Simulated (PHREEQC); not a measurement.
PHREEQC input (ion-association model, phreeqc.dat):

```
SOLUTION 1
  temp 35
  units mmol/kgw
  pH 7 charge
  S(-2) 27
END
```

Output (species under 1e-10 mol/kgw left out):

```
Initial solution 1.

-----------------------------Solution composition------------------------------

	Elements           Molality       Moles

	S(-2)             2.700e-02   2.700e-02

----------------------------Description of solution----------------------------

                                       pH  =   4.196      Charge balance
                                       pe  =   4.000
    Specific Conductance (µS/cm,  35°C)  = 32
                        Density (g/cm³)  =   0.99395
                               Volume (L)  =   1.00701
                        Activity of water  =   1.000
                 Ionic strength (mol/kgw)  =   6.421e-05
                       Mass of water (kg)  =   1.000e+00
                 Total alkalinity (eq/kg)  =   1.790e-17
                       Temperature (°C)  =  35.00
                  Electrical balance (eq)  =  -1.790e-17
 Percent error, 100*(Cat-|An|)/(Cat+|An|)  =  -0.00
                               Iterations  =   9
                                  Total H  = 1.110664e+02
                                  Total O  = 5.550622e+01

----------------------------Distribution of species----------------------------

                                               Log       Log       Log    mole V
   Species          Molality    Activity  Molality  Activity     Gamma  cm³/mol

   H+              6.421e-05   6.361e-05    -4.192    -4.196    -0.004      0.00
   OH-             3.317e-10   3.286e-10    -9.479    -9.483    -0.004     -3.87
   H2O             5.551e+01   9.995e-01     1.744    -0.000     0.000     18.12
S(-2)         2.700e-02
   H2S             2.694e-02   2.694e-02    -1.570    -1.570     0.000     37.20
   HS-             6.421e-05   6.360e-05    -4.192    -4.197    -0.004     20.92

------------------------------Saturation indices-------------------------------

  Phase               SI** log IAP   log K(308 K,   1 atm)

  H2(g)           -16.46    -19.58   -3.12  H2
  H2O(g)           -1.26     -0.00    1.26  H2O
  H2S(g)           -0.42     -8.39   -7.97  H2S
  O2(g)           -47.13    -50.09   -2.96  O2
  Sulfur           10.17     14.82    4.66  S

**For a gas, SI = log10(fugacity). Fugacity = pressure * phi / 1 atm.
  For ideal gases, phi = 1.
```

Precipitation was switched off in this run. Species that the database lacks are ignored. Rows of some solids may be left out of the saturation table. The pe isn't typed and stays at its default of 4, so the indices of metals, sulfur and redox gases mean little. Solids whose constants lack an enthalpy keep their 25 °C log K in the table.
